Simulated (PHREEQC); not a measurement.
A made-up water analysis in mg/kgw, 52 °C, pH 2.1, pe 11.5: Na 61.4; K 0.024; Ca 62; Mg 21.5; Cl 12.8; S(6) as SO4 1110; Ba 0.28.

Valence states are taken as typed.

Computed with PHREEQC (ion-association model, wateq4f.dat).

Each row changes one thing in this solution. Precipitation was switched off in this run.

```
case                                               ionic strength (mol/kgw)  HSO4- (mol/kgw)  CaSO4 (mol/kgw)  MgSO4 (mol/kgw)  NaSO4- (mol/kgw)  CaHSO4+ (mol/kgw)  SI of Barite (BaSO4)  SI of Gypsum (CaSO4:2H2O)
-------------------------------------------------  ------------------------  ---------------  ---------------  ---------------  ----------------  -----------------  --------------------  -------------------------
as made                                                              0.0227          0.00517         0.000446         0.000379           4.61e-5            3.68e-5                 +0.93                      -1.12
Na from 61.4 to 184 mg/kgw                                           0.0255          0.00508         0.000430         0.000368          0.000135            3.58e-5                 +0.92                      -1.14
Na from 61.4 to 30.7 mg/kgw                                          0.0220          0.00519         0.000450         0.000382           2.32e-5            3.71e-5                 +0.93                      -1.12
temperature from 52 to 40 °C at the same typed pH                    0.0240          0.00439         0.000460         0.000351           4.95e-5            3.10e-5                 +1.07                      -1.10
```

Complexes and solids missing from the database can't appear. Some of these states are supersaturated (in Barite, for instance). At this temperature some constants are extrapolated from 25 °C, and those without enthalpy data are left unchanged.
